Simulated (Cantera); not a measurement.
Standard-state values (1 bar) from the NASA 1993 polynomials, evaluated with Cantera. Values are per mole of reaction as written; species without (g) are pure solids or liquids, kept so even where they would boil at 1 bar.

3 CrN + 5 O₃(g) = 3 CrO₃(g) + 3 NO₂(g), with ΔH° = -1133.3 kJ and ΔS° = 212.0 J/K at 300 K.

How far is the shortcut ΔG° ≈ ΔH°(300 K) − T·ΔS°(300 K) from the full temperature-dependent value at 800, 950, 1100, 1250, 1400, 1550 K?


```tsv
T (K)	shortcut (kJ)	full (kJ)	difference (kJ)	difference in log10 K
800	-1302.9	-1287.4	-15.5	1.01
950	-1334.7	-1311.1	-23.6	1.30
1100	-1366.5	-1333.7	-32.8	1.56
1250	-1398.3	-1355.6	-42.7	1.78
1400	-1430.1	-1376.7	-53.4	1.99
1550	-1461.9	-1397.1	-64.8	2.18
```
The shortcut ignores the heat-capacity change of the reaction.
